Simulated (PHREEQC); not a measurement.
Dissolve 0.014 mol/kgw HF, 0.13 mol/kgw H2SiF6 and 0.0005 mol/kgw HBF4 at 20 °C. Closed to the air; pH follows from the charge balance.

Model: ion-association model, phreeqc.dat, run in PHREEQC.

Q: Give the saturation index SI = log(IAP/K) of SiO2(a) (SiO2), Chalcedony (SiO2), Quartz (SiO2), before anything precipitates. Which could form?

A: SiO2(a) -0.99; Chalcedony -0.14; Quartz +0.31. Supersaturated: Quartz. (pH 0.70.)

SiF6-2 is the database's only silicon fluoride. Real BF4- forms and hydrolyses slowly; the run takes it at equilibrium.
